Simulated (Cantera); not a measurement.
Input (Python, Cantera):

```python
import numpy as np
import cantera as ct

gas = ct.Solution("gri30.yaml")
gas.TPX = 575, 36000, {'C2H6': 1, 'O2': 2.33, 'N2': 8.77}
inlet = ct.Reservoir(gas, clone=True)
gas.equilibrate("HP")  # start burning
reactor = ct.IdealGasConstPressureReactor(gas, energy="on", clone=False)
exhaust = ct.Reservoir(gas, clone=True)
tau = [0.41, 0.14, 0.048, 0.016, 0.0056, 0.0019, 0.00066, 0.00022, 7.6e-05, 2.6e-05, 8.9e-06, 3e-06][0]
for a, b in ((inlet, reactor), (reactor, exhaust)):
    ct.MassFlowController(a, b, mdot=lambda t: reactor.mass / tau)
net = ct.ReactorNet([reactor])
show = ['C2H6', 'O2', 'OH', 'HCO', 'HCN']

rows = []
print(f"{'tau/s':>10s}{'T/K':>9s}" + "".join(f"{s:>11s}" for s in show))
for tau in [0.41, 0.14, 0.048, 0.016, 0.0056, 0.0019, 0.00066, 0.00022, 7.6e-05, 2.6e-05, 8.9e-06, 3e-06]:
    net.initial_time = 0.0
    net.advance(30 * tau)
    before = gas.X
    net.advance(40 * tau)
    drift = np.max(np.abs(gas.X - before) / (gas.X + 1e-9))
    rows.append([gas.T, *gas[show].X, drift])
    print(f"{tau:10.3e}{gas.T:9.1f}" + "".join(f"{x:11.3e}" for x in gas[show].X))
```

Result:

```
     tau/s      T/K       C2H6         O2         OH        HCO        HCN
 4.100e-01   2132.1  2.444e-07  5.541e-05  9.959e-04  6.632e-08  5.295e-06
 1.400e-01   2121.4  6.313e-07  1.070e-04  1.310e-03  1.339e-07  1.104e-05
 4.800e-02   2109.0  1.628e-06  2.041e-04  1.652e-03  2.984e-07  2.234e-05
 1.600e-02   2096.5  4.446e-06  4.010e-04  1.947e-03  7.433e-07  4.820e-05
 5.600e-03   2085.3  1.222e-05  8.326e-04  2.112e-03  1.902e-06  1.055e-04
 1.900e-03   2068.9  3.685e-05  2.017e-03  2.164e-03  5.185e-06  2.098e-04
 6.600e-04   2028.9  1.213e-04  5.471e-03  2.072e-03  1.411e-05  2.457e-04
 2.200e-04    575.0  8.264e-02  1.926e-01 -3.629e-28 -1.887e-30 -9.306e-18
 7.600e-05    575.0  8.264e-02  1.926e-01  6.408e-30  4.624e-34  2.374e-21
 2.600e-05    575.0  8.264e-02  1.926e-01  2.392e-30  2.921e-35  1.500e-22
 8.900e-06    575.0  8.264e-02  1.926e-01  7.761e-31  1.845e-36  9.473e-24
 3.000e-06    575.0  8.264e-02  1.926e-01  2.174e-31  1.165e-37  5.984e-25
```

Computed with Cantera and GRI-Mech 3.0 (53 species, 325 reactions).
